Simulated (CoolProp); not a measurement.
A single-stage vapour-compression cycle with R1234yf: evaporating at 226.15 K (dew point), condensing at 257.15 K (bubble point), superheat 0 K, subcooling 2 K, compressor efficiency 0.75, no pressure losses. Each further row changes one setting.

The numbers come from the reference Helmholtz-energy equation of state, Lemmon 2022 in CoolProp.

```tsv
case	cooling COP	pressure ratio	discharge temperature (K)	refrigerating effect (kJ/kg)	volumetric capacity (kJ/m³)
as stated	4.89	4.05	269.3	155	420
evaporating temperature 231.15 K	?	3.14	266.7	?	545
condensing temperature 252.15 K	5.97	3.32	?	161	437
subcooling 7 K	?	4.05	269.3	161	437
superheat 10 K	4.90	4.05	279.7	?	421
compressor efficiency 0.65	4.24	4.05	274.8	155	420
```

Complete the blanks.


- evaporating temperature 231.15 K, cooling COP: 6.09
- evaporating temperature 231.15 K, refrigerating effect (kJ/kg): 158
- condensing temperature 252.15 K, discharge temperature (K): 263.0
- subcooling 7 K, cooling COP: 5.09
- superheat 10 K, refrigerating effect (kJ/kg): 162
